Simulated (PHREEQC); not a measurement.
# Buffer

Dissolve 0.0067 mol/kgw KHCO3, 0.68 mol/kgw Na2SO4, 0.073 mol/kgw KCl and 0.021 mol/kgw H3PO4 at 25 °C. Closed to the air; pH follows from the charge balance.

Equilibrium calculation in PHREEQC: ion-association model, wateq4f.dat.

No solid was allowed to form.

What pH, activity of water does the model give?

pH 2.85; activity of water 0.967.

In which forms is S present?

SO4-2 53 %, NaSO4- 43 %, KSO4- 2.7 %, HSO4- 1.6 % of the S.

The ionic strength is past about 0.7 mol/kgw, beyond the range of this activity model, so the values are rough. Complexes and solids missing from the database can't appear. H3PO4, which wateq4f.dat lacks, is added to it with the constant of phreeqc.dat.
